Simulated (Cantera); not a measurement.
Reactions in the system H-O-V

Standard-state values (1 bar) from the NASA 1993 polynomials, evaluated with Cantera. Values are per mole of reaction as written; species without (g) are pure solids or liquids, kept so even where they would boil at 1 bar. VO: taken at fixed stoichiometry.

4 VO + 6 OH(g) ⇌ 2 V2O5 + 3 H2(g)

```
T (K)  ΔH° (kJ)  ΔS° (J/K)  ΔG° (kJ)  log10 K  condensed phases
-----  --------  ---------  --------  -------  ----------------
300     -1610.2     -605.6   -1428.5   248.72    VO(s), V2O5(s)
1175    -1454.2     -433.2    -945.2    42.02    VO(s), V2O5(l)
1225    -1452.7     -432.0    -923.6    39.38    VO(s), V2O5(l)
1275    -1451.4     -430.9    -902.0    36.95    VO(s), V2O5(l)
1325    -1450.3     -430.1    -880.5    34.71    VO(s), V2O5(l)
1375    -1449.4     -429.4    -859.0    32.63    VO(s), V2O5(l)
1425    -1448.7     -428.9    -837.5    30.70    VO(s), V2O5(l)
1475    -1448.1     -428.5    -816.1    28.90    VO(s), V2O5(l)
1525    -1447.7     -428.2    -794.7    27.22    VO(s), V2O5(l)
1575    -1447.5     -428.1    -773.3    25.65    VO(s), V2O5(l)
```

2 H(g) + 2 V2O4 ⇌ 2 V2O3 + H2O2(g)

| T (K) | ΔH° (kJ) | ΔS° (J/K) | ΔG° (kJ) | log10 K |
|---|---|---|---|---|
| 300 | -155.5 | -5.7 | -153.8 | 26.78 |
| 1175 | -197.5 | -96.7 | -83.8 | 3.73 |
| 1225 | -198.4 | -97.5 | -79.0 | 3.37 |
| 1275 | -199.3 | -98.2 | -74.1 | 3.03 |
| 1325 | -200.1 | -98.8 | -69.1 | 2.73 |
| 1375 | -200.8 | -99.4 | -64.2 | 2.44 |
| 1425 | -201.4 | -99.8 | -59.2 | 2.17 |
| 1475 | -202.0 | -100.2 | -54.2 | 1.92 |
| 1525 | -202.4 | -100.5 | -49.2 | 1.68 |
| 1575 | -202.8 | -100.7 | -44.1 | 1.46 |
